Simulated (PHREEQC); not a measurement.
KOH is added in steps, without added water, to 1 kg of water holding 0.063 mol HCl, 0.0069 mol MnSO4 and 0.0015 mol Fe2(SO4)3, at 25 °C. No oxygen is let in. The system is closed to CO2. Only these solids could form: Goethite, Pyrochroite, Sylvite, Jarosite-K.

Base run: PHREEQC, ion-association model, phreeqc.dat. Each further column changes one thing. The table gives Fe in solution (mol/kgw).

| KOH added (mol) | base | Debye-Hückel limiting law | metal-ligand complexes left out | database wateq4f.dat | Davies equation for every ion |
|---|---|---|---|---|---|
| 0 | 0.000449 | 0.000481 | 8.33e-5 | 0.000447 | 0.000436 |
| 0.01 | 0.000296 | 0.000312 | 5.18e-5 | 0.000295 | 0.000286 |
| 0.02 | 0.000180 | 0.000187 | 2.96e-5 | 0.000180 | ___ |
| 0.03 | 9.78e-5 | 9.95e-5 | 1.50e-5 | 9.75e-5 | 9.37e-5 |
| 0.04 | 4.45e-5 | 4.45e-5 | ___ | 4.44e-5 | 4.25e-5 |
| 0.05 | 1.49e-5 | 1.46e-5 | 2.00e-6 | 1.48e-5 | 1.41e-5 |
| 0.06 | 2.50e-6 | 2.42e-6 | 3.32e-7 | 2.49e-6 | 2.36e-6 |
| 0.07 | 1.41e-8 | 1.45e-8 | 3.60e-9 | 1.41e-8 | 1.33e-8 |
| 0.08 | 8.64e-14 | ___ | 8.22e-14 | 9.31e-14 | 9.88e-14 |
| 0.09 | 1.01e-11 | 1.04e-11 | 1.01e-11 | ___ | 1.04e-11 |
| 0.1 | 3.39e-11 | 3.51e-11 | 3.38e-11 | 3.43e-11 | 3.51e-11 |

Question: Complete the blanks.

Answer: 
- 0.02, Davies equation for every ion: 0.000173
- 0.04, metal-ligand complexes left out: 6.38e-6
- 0.08, Debye-Hückel limiting law: 9.91e-14
- 0.09, database wateq4f.dat: 1.02e-11

 phreeqc.dat and wateq4f.dat share most of their constants, so their agreement is no independent check. Solids allowed in the column 'database wateq4f.dat': Goethite, Pyrochroite, Jarosite-K.
